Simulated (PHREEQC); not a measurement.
PHREEQC input (ion-association model, wateq4f.dat):

```
SOLUTION_SPECIES
  PO4-3 + 3H+ = H3PO4  # constants of phreeqc.dat
    -log_k 21.721
    -delta_h -10.1 kJ
SOLUTION 1
  temp 20
  units mmol/kgw
  pH 7 charge
  S(6) 1.8
  Ni 1.8
  Cl 1.46
  Pb 0.2
  P 0.062
  Na 0.124
  Cu(2) 0.53
END
```

Output:

```
Initial solution 1.

-----------------------------Solution composition------------------------------

	Elements           Molality       Moles

	Cl                1.460e-03   1.460e-03
	Cu(2)             5.300e-04   5.300e-04
	Na                1.240e-04   1.240e-04
	Ni                1.800e-03   1.800e-03
	P                 6.200e-05   6.200e-05
	Pb                2.000e-04   2.000e-04
	S(6)              1.800e-03   1.800e-03

----------------------------Description of solution----------------------------

                                       pH  =   6.192      Charge balance
                                       pe  =   4.000
                        Activity of water  =   1.000
                 Ionic strength (mol/kgw)  =   8.118e-03
                       Mass of water (kg)  =   1.000e+00
                 Total alkalinity (eq/kg)  =   6.200e-05
                       Temperature (°C)  =  20.00
                  Electrical balance (eq)  =   2.502e-15
 Percent error, 100*(Cat-|An|)/(Cat+|An|)  =   0.00
                               Iterations  =   7
                                  Total H  = 1.110126e+02
                                  Total O  = 5.551372e+01

----------------------------Distribution of species----------------------------

                                               Log       Log       Log    mole V
   Species          Molality    Activity  Molality  Activity     Gamma  cm³/mol

   H+              6.979e-07   6.424e-07    -6.156    -6.192    -0.036      0.00
   OH-             1.162e-08   1.057e-08    -7.935    -7.976    -0.041     (0)
   H2O             5.551e+01   9.999e-01     1.744    -0.000     0.000     18.05
Cl            1.460e-03
   Cl-             1.450e-03   1.319e-03    -2.839    -2.880    -0.041     (0)
   PbCl+           4.804e-06   4.375e-06    -5.318    -5.359    -0.041     (0)
   NiCl+           3.975e-06   3.620e-06    -5.401    -5.441    -0.041     (0)
   CuCl+           9.174e-07   8.352e-07    -6.037    -6.078    -0.041     (0)
   NiCl2           1.731e-08   1.734e-08    -7.762    -7.761     0.001     (0)
   PbCl2           1.004e-08   1.006e-08    -7.998    -7.997     0.001     (0)
   CuCl2           5.589e-10   5.600e-10    -9.253    -9.252     0.001     (0)
   PbCl3-          1.121e-11   1.021e-11   -10.950   -10.991    -0.041     (0)
   PbCl4-2         9.009e-15   6.200e-15   -14.045   -14.208    -0.162     (0)
   CuCl3-          2.631e-15   2.395e-15   -14.580   -14.621    -0.041     (0)
   CuCl4-2         2.029e-20   1.407e-20   -19.693   -19.852    -0.159     (0)
Cu(2)         5.300e-04
   Cu+2            4.310e-04   3.018e-04    -3.365    -3.520    -0.155     (0)
   CuSO4           6.072e-05   6.083e-05    -4.217    -4.216     0.001     (0)
   Cu(OH)2         1.525e-05   1.527e-05    -4.817    -4.816     0.001     (0)
   Cu2(OH)2+2      8.466e-06   5.826e-06    -5.072    -5.235    -0.162     (0)
   CuOH+           5.159e-06   4.697e-06    -5.287    -5.328    -0.041     (0)
   CuCl+           9.174e-07   8.352e-07    -6.037    -6.078    -0.041     (0)
   CuCl2           5.589e-10   5.600e-10    -9.253    -9.252     0.001     (0)
   Cu(OH)3-        1.573e-12   1.432e-12   -11.803   -11.844    -0.041     (0)
   CuCl3-          2.631e-15   2.395e-15   -14.580   -14.621    -0.041     (0)
   Cu(OH)4-2       6.464e-19   4.449e-19   -18.189   -18.352    -0.162     (0)
   CuCl4-2         2.029e-20   1.407e-20   -19.693   -19.852    -0.159     (0)
H(0)          6.135e-24
   H2              3.068e-24   3.073e-24   -23.513   -23.512     0.001     (0)
Na            1.240e-04
   Na+             1.234e-04   1.125e-04    -3.909    -3.949    -0.040     (0)
   NaSO4-          6.112e-07   5.583e-07    -6.214    -6.253    -0.039     (0)
   NaHPO4-         1.137e-09   1.038e-09    -8.944    -8.984    -0.039     (0)
Ni            1.800e-03
   Ni+2            1.588e-03   1.093e-03    -2.799    -2.962    -0.162     (0)
   NiSO4           2.082e-04   2.085e-04    -3.682    -3.681     0.001     (0)
   NiCl+           3.975e-06   3.620e-06    -5.401    -5.441    -0.041     (0)
   NiOH+           1.803e-07   1.642e-07    -6.744    -6.785    -0.041     (0)
   Ni(SO4)2-2      1.739e-08   1.197e-08    -7.760    -7.922    -0.162     (0)
   NiCl2           1.731e-08   1.734e-08    -7.762    -7.761     0.001     (0)
   Ni(OH)2         2.642e-10   2.647e-10    -9.578    -9.577     0.001     (0)
   Ni(OH)3-        4.523e-15   4.120e-15   -14.345   -14.385    -0.041     (0)
O(0)          0.000e+00
   O2              0.000e+00   0.000e+00   -46.997   -46.996     0.001     (0)
P             6.200e-05
   H2PO4-          5.517e-05   5.040e-05    -4.258    -4.298    -0.039     (0)
   HPO4-2          6.824e-06   4.734e-06    -5.166    -5.325    -0.159     (0)
   H3PO4           4.478e-09   4.486e-09    -8.349    -8.348     0.001     (0)
   NaHPO4-         1.137e-09   1.038e-09    -8.944    -8.984    -0.039     (0)
   PO4-3           6.833e-12   3.001e-12   -11.165   -11.523    -0.357     (0)
Pb            2.000e-04
   Pb+2            1.373e-04   9.451e-05    -3.862    -4.025    -0.162     (0)
   PbSO4           5.425e-05   5.435e-05    -4.266    -4.265     0.001     (0)
   PbCl+           4.804e-06   4.375e-06    -5.318    -5.359    -0.041     (0)
   PbOH+           3.149e-06   2.868e-06    -5.502    -5.542    -0.041     (0)
   Pb(SO4)2-2      4.239e-07   2.917e-07    -6.373    -6.535    -0.162     (0)
   Pb2OH+3         1.407e-08   6.069e-09    -7.852    -8.217    -0.365     (0)
   PbCl2           1.004e-08   1.006e-08    -7.998    -7.997     0.001     (0)
   Pb(OH)2         1.734e-09   1.737e-09    -8.761    -8.760     0.001     (0)
   PbCl3-          1.121e-11   1.021e-11   -10.950   -10.991    -0.041     (0)
   Pb3(OH)4+2      4.426e-12   3.046e-12   -11.354   -11.516    -0.162     (0)
   Pb(OH)3-        3.408e-14   3.104e-14   -13.468   -13.508    -0.041     (0)
   PbCl4-2         9.009e-15   6.200e-15   -14.045   -14.208    -0.162     (0)
   Pb(OH)4-2       1.608e-19   1.107e-19   -18.794   -18.956    -0.162     (0)
S(6)          1.800e-03
   SO4-2           1.475e-03   1.023e-03    -2.831    -2.990    -0.159     (0)
   NiSO4           2.082e-04   2.085e-04    -3.682    -3.681     0.001     (0)
   CuSO4           6.072e-05   6.083e-05    -4.217    -4.216     0.001     (0)
   PbSO4           5.425e-05   5.435e-05    -4.266    -4.265     0.001     (0)
   NaSO4-          6.112e-07   5.583e-07    -6.214    -6.253    -0.039     (0)
   Pb(SO4)2-2      4.239e-07   2.917e-07    -6.373    -6.535    -0.162     (0)
   HSO4-           6.297e-08   5.740e-08    -7.201    -7.241    -0.040     (0)
   Ni(SO4)2-2      1.739e-08   1.197e-08    -7.760    -7.922    -0.162     (0)

------------------------------Saturation indices-------------------------------

  Phase               SI** log IAP   log K(293 K,   1 atm)

  Anglesite         0.80     -7.01   -7.82  PbSO4
  Antlerite         2.93     11.22    8.29  Cu3(OH)4SO4
  Atacamite         1.08      8.66    7.57  Cu2(OH)3Cl
  Brochantite       4.74     20.08   15.34  Cu4(OH)6SO4
  Bunsenite        -3.33      9.42   12.75  NiO
  Chalcanthite     -3.85     -6.51   -2.66  CuSO4:5H2O
  Clpyromorphite   26.86    -57.57  -84.43  Pb5(PO4)3Cl
  Cotunnite        -4.94     -9.78   -4.84  PbCl2
  Cu(OH)2           0.03      8.86    8.83  Cu(OH)2
  Cu3(PO4)2         3.24    -33.61  -36.85  Cu3(PO4)2
  Cu3(PO4)2:3H2O    1.51    -33.61  -35.12  Cu3(PO4)2:3H2O
  CuOCuSO4         -9.62      2.35   11.97  CuO:CuSO4
  CuSO4            -9.75     -6.51    3.24  CuSO4
  H2(g)           -20.38    -23.51   -3.13  H2
  H2O(g)           -1.64     -0.00    1.64  H2O
  Halite           -8.40     -6.83    1.57  NaCl
  Hxypyromorphite  14.29    -48.50  -62.79  Pb5(PO4)3OH
  Langite           2.80     20.08   17.29  Cu4(OH)6SO4:H2O
  Larnakite         1.54      1.35   -0.20  PbO:PbSO4
  Litharge         -4.56      8.36   12.92  PbO
  Massicot         -4.76      8.36   13.12  PbO
  Melanothallite  -13.16     -9.28    3.88  CuCl2
  Minium          -29.51     45.46   74.97  Pb3O4
  Mirabilite       -9.54    -10.89   -1.35  Na2SO4:10H2O
  Morenosite       -3.56     -5.95   -2.40  NiSO4:7H2O
  Ni(OH)2          -1.00      9.42   10.42  Ni(OH)2
  Ni3(PO4)2        -0.63    -31.93  -31.30  Ni3(PO4)2
  Ni4(OH)6SO4      -9.68     22.32   32.00  Ni4(OH)6SO4
  O2(g)           -44.14    -47.00   -2.85  O2
  Pb(OH)2           0.03      8.36    8.32  Pb(OH)2
  Pb2O(OH)2        -9.48     16.72   26.20  PbO:Pb(OH)2
  Pb2O3           -23.94     37.10   61.04  Pb2O3
  Pb3O2SO4         -0.95      9.70   10.66  PbSO4:2PbO
  Pb4(OH)6SO4      -3.04     18.06   21.10  Pb4(OH)6SO4
  Pb4O3SO4         -4.47     18.06   22.54  PbSO4:3PbO
  PbHPO4            2.20     -9.35  -11.55  PbHPO4
  PbMetal         -16.29    -12.02    4.26  Pb
  PbO:0.3H2O       -4.62      8.36   12.98  PbO:0.33H2O
  Plattnerite     -21.44     28.74   50.18  PbO2
  Retgersite       -3.90     -5.95   -2.05  NiSO4:6H2O
  Tenorite          1.05      8.86    7.81  CuO
  Thenardite      -10.72    -10.89   -0.17  Na2SO4
  Tsumebite         5.27     -4.52   -9.79  Pb2CuPO4(OH)3:3H2O

**For a gas, SI = log10(fugacity). Fugacity = pressure * phi / 1 atm.
  For ideal gases, phi = 1.
```

This is a speciation only: nothing precipitates in the calculation. Examples of supersaturated solids here: Clpyromorphite, Hxypyromorphite. Others may be too. Species that the database lacks are ignored. H3PO4, which wateq4f.dat lacks, is added to it with the constant of phreeqc.dat. The database has no phosphate complexes of Pb, Cu, Ni. Rows of some solids may be left out of the saturation table. The pe isn't typed and stays at its default of 4, so the indices of metals, sulfur and redox gases mean little.
